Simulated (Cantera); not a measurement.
An isothermal, constant-pressure homogeneous reactor starts with 51.9 % CH₄, 16.1 % CO₂, 31.7 % H₂, 0.358 % N₂, at 1873 K and 500000 Pa.

Detailed kinetics in Cantera: GRI-Mech 3.0 (53 species, 325 reactions). GRI-Mech 3.0 stops at C3 and has no aromatics, soot or wall deposition, so with more carbon than oxygen in the feed, carbon stays in small species such as C2H2 where larger ones or solid carbon would form.

x: mole fraction; the columns are a selection and need not sum to one.

```
t (s)      x CH₄     x CO₂   x H₂       x H  x CH₂CO    x HCO     x CH₃
--------  ------  --------  -----  --------  -------  -------  --------
1.00e-5    0.508     0.160  0.321   9.78e-5      [?]  3.21e-8   0.00291
2.85e-5    0.485     0.157  0.335  0.000119      [?]  5.75e-8   0.00327
8.09e-5    0.426     0.146  0.375  0.000133      [?]  5.18e-8   0.00288
0.000230   0.316     0.120  0.449  0.000155      [?]  4.05e-8   0.00213
0.000655   0.188    0.0751  0.521  0.000182      [?]  3.96e-8   0.00130
0.00186   0.0894    0.0230  0.560  0.000205  3.23e-5  5.47e-8  0.000651
0.00530   0.0445   0.00485  0.591  0.000222  3.28e-5  6.73e-8  0.000335
0.0151    0.0351   0.00366  0.618  0.000230      [?]  7.93e-8  0.000261
0.0429    0.0319   0.00206  0.647  0.000234      [?]  9.68e-8  0.000231
0.122     0.0294  0.000447  0.670  0.000238      [?]  1.11e-7  0.000209
0.347     0.0287   7.91e-6  0.675  0.000239  1.76e-6  1.15e-7  0.000203
0.988     0.0287   4.52e-7  0.675  0.000239  1.73e-6  1.15e-7  0.000203
2.81      0.0287   4.52e-7  0.675  0.000239  1.73e-6  1.15e-7  0.000203
8.00      0.0287   4.52e-7  0.675  0.000239  1.73e-6  1.15e-7  0.000203
```

### Question
What belongs in the gaps?

### Answer

- 1.00e-5, x CH₂CO: 1.54e-8
- 2.85e-5, x CH₂CO: 2.09e-7
- 8.09e-5, x CH₂CO: 1.56e-6
- 0.000230, x CH₂CO: 6.86e-6
- 0.000655, x CH₂CO: 1.84e-5
- 0.0151, x CH₂CO: 2.24e-5
- 0.0429, x CH₂CO: 1.03e-5
- 0.122, x CH₂CO: 3.20e-6
